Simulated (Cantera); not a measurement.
# MgO + Cl₂ + H₂ (oxide etching and cleaning by halides)

Input: 1 mol MgO, 6.9 mol Cl₂, 7.9 mol H₂.

Equilibrium computed with Cantera from the NASA thermochemical tables; the gas is ideal and each condensed phase is pure. Candidate condensed phases: H₂O, Mg, MgCl₂, MgO, Mg(OH)₂; 22 gas species. Mutual solubility and eutectic melting of coexisting phases are not modelled. Condensed phases not in the tables: MgOHCl. Equilibrium is a limit: real reactors are often held back by kinetics, nucleation or transport.

Stable condensed phases:

```
T in K \ P in Pa
              1    3.6     13     46    170    600   2200   7700  28000 100000
   1848       A      A      A      A      A      A      A      A      A      A
   1773       A      A      A      A      A      A      A      A      A      A
   1698       A      A      A      A      A      A      A      A      A      A
   1623       A      A      A      A      A      A      A      A      A      A
   1548       A      A      A      A      A      A      A      A      A      A
   1473       B      B      B      B      B      B      B      B      B      B
   1398       B      B      B      B      B      B      B      B      B      B
   1323       B      B      B      B      B      B      B      B      B      B
   1248       B      B      B      B      B      B      B      B      B      C
   1173       B      B      B      B      B      B      B      B      B      C
   1098       B      B      B      B      B      B      B      B      C      C
   1023       B      B      B      B      B      B      B      C      C      C
    948       B      B      B      B      B      B      C      C      C      D
```

A: gas only; B: MgO; C: MgCl₂ + MgO; D: MgCl₂.
